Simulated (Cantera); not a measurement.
Predominance diagram of Mg at 775 K against the partial pressures of O2 and Cl2 (log10, bar). Standard-state values (1 bar) from the NASA 1993 polynomials, evaluated with Cantera. Candidates: Mg(s), MgCl2(s), MgO(s). Only these pure phases compete in this equilibrium. Not in the tables: oxide halides.

Question: Which phase is stable at these pairs, and which metal-bearing vapour leads over it? (-45.5, 1); (-24.4, -18.2); (-37.1, -18.2); (-7.5, -7.8); (-45.5, -11.2); (-24.4, -13); (-20.2, -2.5)

Answer: 
```
log p(O2)  log p(Cl2)     phase  chief vapour  log p (bar)
---------  ----------  --------  ------------  -----------
-45.5               1  MgCl2(s)         MgCl2         -7.3
-24.4           -18.2    MgO(s)         MgCl2        -13.4
-37.1           -18.2  MgCl2(s)         MgCl2         -7.3
-7.5             -7.8    MgO(s)         MgCl2        -11.4
-45.5           -11.2  MgCl2(s)         MgCl2         -7.3
-24.4             -13    MgO(s)         MgCl2         -8.2
-20.2            -2.5  MgCl2(s)         MgCl2         -7.3
```
